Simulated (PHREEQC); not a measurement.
PHREEQC input (ion-association model, wateq4f.dat):

```
SOLUTION 1
  temp 20
  units mol/kgw
  pH 7 charge
  C(4) 0.3
  K 0.6
  Cl 0.00818
  Na 0.00018
END
```

Output (species under 1e-08 mol/kgw left out):

```
Initial solution 1.

-----------------------------Solution composition------------------------------

	Elements           Molality       Moles

	C(4)              3.000e-01   3.000e-01
	Cl                8.180e-03   8.180e-03
	K                 6.000e-01   6.000e-01
	Na                1.800e-04   1.800e-04

----------------------------Description of solution----------------------------

                                       pH  =  11.292      Charge balance
                                       pe  =   4.000
                        Activity of water  =   0.985
                 Ionic strength (mol/kgw)  =   8.898e-01
                       Mass of water (kg)  =   1.000e+00
                 Total alkalinity (eq/kg)  =   5.920e-01
                       Total CO2 (mol/kg)  =   3.000e-01
                       Temperature (°C)  =  20.00
                  Electrical balance (eq)  =  -7.590e-12
 Percent error, 100*(Cat-|An|)/(Cat+|An|)  =  -0.00
                               Iterations  =  10
                                  Total H  = 1.110249e+02
                                  Total O  = 5.640844e+01

----------------------------Distribution of species----------------------------

                                               Log       Log       Log    mole V
   Species          Molality    Activity  Molality  Activity     Gamma  cm³/mol

   OH-             2.219e-03   1.309e-03    -2.654    -2.883    -0.229     (0)
   H2O             5.551e+01   9.845e-01     1.744    -0.007     0.000     18.05
C(4)          3.000e-01
   CO3-2           2.897e-01   5.585e-02    -0.538    -1.253    -0.715     (0)
   HCO3-           1.022e-02   6.771e-03    -1.991    -2.169    -0.179     (0)
   NaCO3-          8.346e-05   5.531e-05    -4.078    -4.257    -0.179     (0)
   NaHCO3          2.132e-07   2.617e-07    -6.671    -6.582     0.089     (0)
   CO2             6.893e-08   8.460e-08    -7.162    -7.073     0.089     (0)
Cl            8.180e-03
   Cl-             8.180e-03   4.977e-03    -2.087    -2.303    -0.216     (0)
K             6.000e-01
   K+              6.000e-01   3.650e-01    -0.222    -0.438    -0.216     (0)
Na            1.800e-04
   Na+             9.632e-05   6.873e-05    -4.016    -4.163    -0.147     (0)
   NaCO3-          8.346e-05   5.531e-05    -4.078    -4.257    -0.179     (0)
   NaHCO3          2.132e-07   2.617e-07    -6.671    -6.582     0.089     (0)

------------------------------Saturation indices-------------------------------

  Phase               SI** log IAP   log K(293 K,   1 atm)

  CO2(g)           -5.67     -7.07   -1.41  CO2
  H2(g)           -30.58    -33.71   -3.13  H2
  H2O(g)           -1.65     -0.01    1.64  H2O
  Halite           -8.04     -6.47    1.57  NaCl
  Nahcolite        -5.74     -6.33   -0.59  NaHCO3
  Natron           -8.14     -9.65   -1.51  Na2CO3:10H2O
  O2(g)           -23.76    -26.61   -2.85  O2
  Thermonatrite    -9.75     -9.59    0.16  Na2CO3:H2O
  Trona           -15.35    -15.92   -0.57  NaHCO3:Na2CO3:2H2O

**For a gas, SI = log10(fugacity). Fugacity = pressure * phi / 1 atm.
  For ideal gases, phi = 1.
```

Precipitation was switched off in this run. The ionic strength is past about 0.7 mol/kgw, beyond the range of this activity model, so the values are rough. Species that the database lacks are ignored. Rows of some solids may be left out of the saturation table. The pe isn't typed and stays at its default of 4, so the indices of metals, sulfur and redox gases mean little.
